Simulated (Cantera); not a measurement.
Standard-state values (1 bar) from the NASA 1993 polynomials, evaluated with Cantera. Values are per mole of reaction as written; species without (g) are pure solids or liquids, kept so even where they would boil at 1 bar.

2 PbS(g) → S2(g) + 2 Pb(g), with ΔH° = 255.2 kJ and ΔS° = 76.2 J/K at 300 K.

How far is the shortcut ΔG° ≈ ΔH°(300 K) − T·ΔS°(300 K) from the full temperature-dependent value at 900, 1000, 1100, 1200, 1300, 1400, 1500, 1600, 1700 K?


| T (K) | shortcut (kJ) | full (kJ) | difference (kJ) | difference in log10 K |
|---|---|---|---|---|
| 900 | 186.6 | 185.2 | 1.4 | -0.08 |
| 1000 | 179.0 | 177.2 | 1.8 | -0.09 |
| 1100 | 171.3 | 169.1 | 2.2 | -0.10 |
| 1200 | 163.7 | 161.0 | 2.7 | -0.12 |
| 1300 | 156.1 | 152.9 | 3.2 | -0.13 |
| 1400 | 148.5 | 144.7 | 3.7 | -0.14 |
| 1500 | 140.8 | 136.5 | 4.3 | -0.15 |
| 1600 | 133.2 | 128.2 | 5.0 | -0.16 |
| 1700 | 125.6 | 119.9 | 5.7 | -0.17 |
The shortcut ignores the heat-capacity change of the reaction.
